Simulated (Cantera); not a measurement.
Standard-state values (1 bar) from the NASA 1993 polynomials, evaluated with Cantera. Values are per mole of reaction as written; species without (g) are pure solids or liquids, kept so even where they would boil at 1 bar.

3 HgO + N2O(g) ⇌ 3 Hg + 2 NO2(g), with ΔH° = 259.1 kJ and ΔS° = 277.5 J/K at 300 K.

Question: How far is the shortcut ΔG° ≈ ΔH°(300 K) − T·ΔS°(300 K) from the full temperature-dependent value at 425, 450, 475, 500, 525, 550, 575, 600, 625, 650, 675 K?

Answer: 
```json
[
 {"T (K)": "425", "shortcut (kJ)": "141.2", "full (kJ)": "141.6", "difference (kJ)": "-0.4", "difference in log10 K": "0.05"},
 {"T (K)": "450", "shortcut (kJ)": "134.2", "full (kJ)": "134.8", "difference (kJ)": "-0.6", "difference in log10 K": "0.07"},
 {"T (K)": "475", "shortcut (kJ)": "127.3", "full (kJ)": "128.1", "difference (kJ)": "-0.8", "difference in log10 K": "0.09"},
 {"T (K)": "500", "shortcut (kJ)": "120.4", "full (kJ)": "121.5", "difference (kJ)": "-1.1", "difference in log10 K": "0.12"},
 {"T (K)": "525", "shortcut (kJ)": "113.4", "full (kJ)": "114.9", "difference (kJ)": "-1.4", "difference in log10 K": "0.14"},
 {"T (K)": "550", "shortcut (kJ)": "106.5", "full (kJ)": "108.3", "difference (kJ)": "-1.8", "difference in log10 K": "0.17"},
 {"T (K)": "575", "shortcut (kJ)": "99.6", "full (kJ)": "101.7", "difference (kJ)": "-2.2", "difference in log10 K": "0.20"},
 {"T (K)": "600", "shortcut (kJ)": "92.6", "full (kJ)": "95.2", "difference (kJ)": "-2.6", "difference in log10 K": "0.23"},
 {"T (K)": "625", "shortcut (kJ)": "85.7", "full (kJ)": "88.7", "difference (kJ)": "-3.1", "difference in log10 K": "0.26"},
 {"T (K)": "650", "shortcut (kJ)": "78.7", "full (kJ)": "82.3", "difference (kJ)": "-3.6", "difference in log10 K": "0.29"},
 {"T (K)": "675", "shortcut (kJ)": "71.8", "full (kJ)": "75.9", "difference (kJ)": "-4.1", "difference in log10 K": "0.32"}
]
```
The shortcut ignores the heat-capacity change of the reaction.
